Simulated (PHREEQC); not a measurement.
Cooling-tower water: an equilibrium model

Model water analysis in mmol/kgw, 25 °C, pH 6.58, pe 0: Na 3.47; K 0.94; Ca 5.84; Mg 1.13; Cl 2.71; S(6) 2; Alkalinity (meq/kgw) 12.3; Zn 0.00516; Si 0.00617.

Valence states are taken as typed.

Model: ion-association model, wateq4f.dat, run in PHREEQC.

**Question.** Give the saturation index SI = log(IAP/K) of Epsomite (MgSO4:7H2O), ZnCO3:H2O (ZnCO3:H2O), Zn(OH)2-a (Zn(OH)2), before anything precipitates. Which could form?

**Answer.** Epsomite -4.22; ZnCO3:H2O -1.35; Zn(OH)2-a -5.16. All of them are undersaturated. (pH 6.58.)

The database's zinc carbonate complexes are estimates, stronger than later reviews accept.
